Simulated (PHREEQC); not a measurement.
0.32 g of hydrous ferric oxide (600 m²/g; 0.2 weak and 0.005 strong sites per Fe, Dzombak-Morel constants, diffuse double layer) in 1 kg of water with 0.005 mol/kgw of an inert sodium salt and 0.071 mmol/kgw Na2SO4, 0.00093 mmol/kgw CdCl2 and 0.82 mmol/kgw SrCl2, at 25 °C; the pH is set by adding NaOH or the inert anion's acid. O2 is buffered at 0.21 atm. CO2 from the air is kept out. Nothing may precipitate in this run.

Base run: PHREEQC, ion-association model, wateq4f.dat. Each further column changes one thing. The table gives S sorbed (%).

```csv
pH,base,no electrostatic term (-no_edl),background salt from 0.005 to 0.0005 mol/kgw,oxide from 0.32 to 1.6 g/kgw
4,99.9,0.1,100.0,100.0
4.5,99.8,0.1,99.9,100.0
5,99.2,0.1,99.5,99.9
5.5,95.8,0.1,97.2,?
6,81.5,0.1,?,98.2
6.5,50.3,0.2,55.4,?
7,18.7,0.2,21.7,56.2
7.5,3.9,0.2,4.6,17.1
8,0.6,0.2,0.6,?
8.5,0.1,0.2,0.1,0.4
9,0.0,0.1,0.0,0.1
9.5,0.0,0.1,0.0,0.0
10,0.0,0.0,0.0,0.0
```

What belongs in the gaps?


- 5.5, oxide from 0.32 to 1.6 g/kgw: 99.7
- 6, background salt from 0.005 to 0.0005 mol/kgw: 85.5
- 6.5, oxide from 0.32 to 1.6 g/kgw: 89.1
- 8, oxide from 0.32 to 1.6 g/kgw: 2.8
